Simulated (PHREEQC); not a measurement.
Predominance of Pb at 10 °C: total Pb 7e-05 mol/kgw, in an inert sodium salt; pH is set by adding NaOH or an inert acid, and the ionic strength runs from 0.10 to 0.63 mol/kgw over the map. No CO2 enters from the air. The second axis is log10 of total S(6) in mol/kgw; Pb is present as Pb, under 0.21 atm of O2. Only these solids could form: Litharge, Anglesite, Larnakite.  Each point names the form that holds most of the Pb.

Model: ion-association model, wateq4f.dat, run in PHREEQC.

```
log total S(6) | pH from 1 to 9 in steps of 0.5
  -0.9 | 3 3 3 3 3 3 3 3 3 3 3 3 2 2 2 2 2
 -1.23 | 3 3 3 3 3 3 3 3 3 3 3 3 2 2 2 2 2
 -1.57 | 3 3 3 3 3 3 3 3 3 3 3 3 2 2 2 2 2
  -1.9 | 1 3 3 3 3 3 3 3 3 3 3 3 2 2 2 2 2
 -2.23 | 1 1 3 3 3 3 3 3 3 3 3 2 2 2 2 2 2
 -2.57 | 1 1 1 1 1 1 1 1 1 1 1 2 2 2 2 2 2
  -2.9 | 1 1 1 1 1 1 1 1 1 1 1 1 2 2 2 2 2
 -3.23 | 1 1 1 1 1 1 1 1 1 1 1 1 2 2 2 2 2
 -3.57 | 1 1 1 1 1 1 1 1 1 1 1 1 2 2 2 2 2
  -3.9 | 1 1 1 1 1 1 1 1 1 1 1 1 1 2 2 2 2
 -4.23 | 1 1 1 1 1 1 1 1 1 1 1 1 1 2 2 2 2
 -4.57 | 1 1 1 1 1 1 1 1 1 1 1 1 1 1 2 2 2
  -4.9 | 1 1 1 1 1 1 1 1 1 1 1 1 1 1 1 4 4
```

Key: 1 = Pb+2, 2 = Larnakite (solid), 3 = Anglesite (solid), 4 = PbOH+.

Phases and species missing from the database can't appear, and slow reactions may keep a real system off this map. Away from 25 °C the constants follow the database's enthalpies or fits; those with neither stay at their 25 °C values.
